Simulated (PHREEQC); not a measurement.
0.37 g of hydrous ferric oxide (600 m²/g; 0.2 weak and 0.005 strong sites per Fe, Dzombak-Morel constants, diffuse double layer) in 1 kg of water with 0.05 mol/kgw of an inert sodium salt and 1.2e-05 mol/kgw Na2HAsO4 and 0.0012 mol/kgw NaAsO2, at 25 °C; the pH is set by adding NaOH or the inert anion's acid. No oxygen is let in. No CO2 enters from the air. Nothing may precipitate in this run.

The series has 13 steps of pH, from 4 to 12.

All values are PHREEQC results (ion-association model, wateq4f.dat), not measurements.

Near which pH is half of the As sorbed, and on which side is more sorbed?

Near pH 10.4, with more sorbed at lower pH.

At which pH does the surface charge pass through zero?

Near pH 7.3.

Species that the database lacks are ignored.
